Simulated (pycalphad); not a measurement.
Source of the numbers: pycalphad with the COST 507 light-alloy database (1999); pressure 1 atm. No gas phase is included, though pure Mg would boil below 1650 K. The data set is of 1999 and partly superseded. Diffusion is slow at the low end, where real alloys seldom reach equilibrium.

Question: How does the equilibrium phase assembly of Mg-1.34Si-0.96Cu (at.%) change on cooling from 1650 K to 370 K?

Answer: 
```csv
T (K),phases above,phases below
904.8,LIQUID,HCP_A3 + LIQUID
904.5,HCP_A3 + LIQUID,HCP_A3 + LIQUID + MG2SI
751.5,HCP_A3 + LIQUID + MG2SI,CUMG2 + HCP_A3 + MG2SI
```
Changes were sought between steps of 40 K, so a narrower field can be missed.

Database names, with the compositions (at.%) that they take in these runs: MG2SI: Mg 67 Si 33; CUMG2: Mg 67 Cu 33. HCP_A3 is hcp.
